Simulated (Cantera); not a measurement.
**Premixed flame**

A freely propagating, adiabatic, planar premixed flame of C2H6 : O2 : N2 = 1 : 3.89 : 14.6 (molar parts), equivalence ratio 0.90, unburnt at 523 K and 0.510 bar; unity-Lewis-number transport, grid criteria slope 0.08 and curve 0.16, no radiation.

Model: GRI-Mech 3.0 (53 species, 325 reactions), integrated in Cantera. Unity Lewis numbers drop preferential diffusion, which matters most where H2 and H carry the flame. Burning velocities carry a grid error of a few per cent, more on coarse grids.

```csv
z (mm),T (K),u (m/s),x C2H6,x O2,x H2O2,x C2H4,x C2H2,x NO
-2.05,523,0.813,0.0513,0.200,1.29e-7,2.39e-6,1.41e-7,<1e-8
-1.37,526,0.816,0.0512,0.199,9.32e-7,1.74e-5,1.03e-6,<1e-8
-1.03,534,0.830,0.0508,0.198,3.79e-6,7.24e-5,4.28e-6,2.23e-8
-0.684,592,0.922,0.0481,0.192,2.10e-5,0.000452,2.68e-5,1.76e-7
-0.342,930,1.47,0.0319,0.155,6.72e-5,0.00256,0.000165,2.20e-6
-0.171,1307,2.12,0.0138,0.113,3.87e-5,0.00365,0.000334,5.68e-6
0,1701,2.82,0.000792,0.0655,9.34e-7,0.00129,0.000383,1.04e-5
0.171,1827,3.03,1.34e-6,0.0448,2.60e-7,3.28e-5,3.03e-5,1.52e-5
0.342,1866,3.09,<1e-8,0.0395,2.34e-7,3.62e-7,5.68e-7,1.84e-5
0.684,1922,3.17,<1e-8,0.0360,1.90e-7,<1e-8,<1e-8,2.30e-5
1.37,1995,3.27,<1e-8,0.0334,1.41e-7,<1e-8,<1e-8,3.06e-5
2.74,2079,3.39,<1e-8,0.0308,1.00e-7,<1e-8,<1e-8,4.46e-5
5.47,2160,3.50,<1e-8,0.0280,7.44e-8,<1e-8,<1e-8,7.14e-5
```
x: mole fraction of selected species; z is measured from the peak of heat release.

- laminar burning velocity: 81.2 cm/s
- thermal thickness: 0.684 mm
- peak x(H2O2): 6.78e-5
- peak x(C2H4): 0.00365
- peak x(C2H2): 0.000443
- grid points: 150
